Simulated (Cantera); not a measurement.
Predominance diagram of Al at 352 °C against the partial pressures of O2 and N2 (log10, bar). Source: NASA polynomial tables (part measured, part estimated), evaluated in Cantera. Candidates: Al(s), AlN(s), Al2O3(s). Only these pure phases compete in this equilibrium. 

```
log p(N2) \ log p(O2)
        columns: -64, -61, -58.1, -55.1, -52.2, -49.2, -46.3, -43.3, -40.4, -37.4, -34.5, -31.5, -28.5, -25.6, -22.6, -19.7, -16.7, -13.8, -10.8, -7.9, -4.9, -2, 1
      1  A A A A B B B B B B B B B B B B B B B B B B B
   -1.3  A A A B B B B B B B B B B B B B B B B B B B B
   -3.6  A A A B B B B B B B B B B B B B B B B B B B B
   -5.9  A A B B B B B B B B B B B B B B B B B B B B B
   -8.2  A A B B B B B B B B B B B B B B B B B B B B B
  -10.5  A B B B B B B B B B B B B B B B B B B B B B B
  -12.8  A B B B B B B B B B B B B B B B B B B B B B B
  -15.1  B B B B B B B B B B B B B B B B B B B B B B B
  -17.4  B B B B B B B B B B B B B B B B B B B B B B B
  -19.7  B B B B B B B B B B B B B B B B B B B B B B B
    -22  B B B B B B B B B B B B B B B B B B B B B B B
```

A: AlN(s); B: Al2O3(s).
